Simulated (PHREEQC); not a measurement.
**Copper plating or etch bath (model solution)**

Dissolve 0.17 mol/kgw CuCl2, 0.00078 mol/kgw HNO3 and 0.0072 mol/kgw H3BO3 at 45 °C. Closed to the air; pH follows from the charge balance.

All values are PHREEQC results (ion-association model, wateq4f.dat), not measurements.

Q: Give the saturation index SI = log(IAP/K) of Cu2(OH)3NO3 (Cu2(OH)3NO3), Cu(OH)2 (Cu(OH)2), Tenorite (CuO), before anything precipitates. Which could form?

A: Cu2(OH)3NO3 -5.18; Cu(OH)2 -3.04; Tenorite -2.02. All of them are undersaturated. (pH 3.22.)

At this temperature some constants are extrapolated from 25 °C, and those without enthalpy data are left unchanged.
